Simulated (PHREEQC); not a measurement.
Part of a PHREEQC output (ion-association model, wateq4f.dat) (species under 1e-09 mol/kgw left out):

```
Initial solution 1.

-----------------------------Solution composition------------------------------

	Elements           Molality       Moles

	Cl                1.100e+00   1.100e+00
	Na                1.290e+00   1.290e+00
	P                 1.500e-04   1.500e-04
	S(6)              1.900e-01   1.900e-01

----------------------------Description of solution----------------------------

                                       pH  =   1.096      Charge balance
                                       pe  =   4.000
                        Activity of water  =   0.955
                 Ionic strength (mol/kgw)  =   1.404e+00
                       Mass of water (kg)  =   1.000e+00
                 Total alkalinity (eq/kg)  =  -1.899e-01
                       Temperature (°C)  =  15.00
                  Electrical balance (eq)  =  -1.553e-13
 Percent error, 100*(Cat-|An|)/(Cat+|An|)  =  -0.00
                               Iterations  =  10
                                  Total H  = 1.112026e+02
                                  Total O  = 5.626682e+01

----------------------------Distribution of species----------------------------

                                               Log       Log       Log    mole V
   Species          Molality    Activity  Molality  Activity     Gamma  cm³/mol

   H+              1.089e-01   8.025e-02    -0.963    -1.096    -0.133      0.00
   H2O             5.551e+01   9.552e-01     1.744    -0.020     0.000     18.03
Cl            1.100e+00
   Cl-             1.100e+00   6.458e-01     0.041    -0.190    -0.231     (0)
Na            1.290e+00
   Na+             1.238e+00   9.223e-01     0.093    -0.035    -0.128     (0)
   NaSO4-          5.225e-02   3.356e-02    -1.282    -1.474    -0.192     (0)
P             1.500e-04
   H3PO4           1.244e-04   1.718e-04    -3.905    -3.765     0.140     (0)
   H2PO4-          2.562e-05   1.645e-05    -4.591    -4.784    -0.192     (0)
S(6)          1.900e-01
   HSO4-           8.084e-02   4.908e-02    -1.092    -1.309    -0.217     (0)
   SO4-2           5.691e-02   7.752e-03    -1.245    -2.111    -0.866     (0)
   NaSO4-          5.225e-02   3.356e-02    -1.282    -1.474    -0.192     (0)

------------------------------Saturation indices-------------------------------

  Phase               SI** log IAP   log K(288 K,   1 atm)

  H2(g)           -10.19    -13.30   -3.11  H2
  H2O(g)           -1.80     -0.02    1.78  H2O
  Halite           -1.78     -0.23    1.56  NaCl
  Mirabilite       -0.78     -2.38   -1.60  Na2SO4:10H2O
  O2(g)           -66.35    -69.17   -2.81  O2
  Thenardite       -2.02     -2.18   -0.16  Na2SO4

**For a gas, SI = log10(fugacity). Fugacity = pressure * phi / 1 atm.
  For ideal gases, phi = 1.
```

What share of the P does its main species hold, and what mean charge does dissolved P carry?

H3PO4 holds 83 % of the P; over all its species the charge per P is -0.17.

Precipitation was switched off in this run. Ionic strength above about 0.7 mol/kgw puts this run outside the model's range. Complexes and solids missing from the database can't appear. H3PO4, which wateq4f.dat lacks, is added to it with the constant of phreeqc.dat. Rows of some solids may be left out of the saturation table. The pe isn't typed and stays at its default of 4, so the indices of metals, sulfur and redox gases mean little. Solids whose constants lack an enthalpy keep their 25 °C log K in the table.
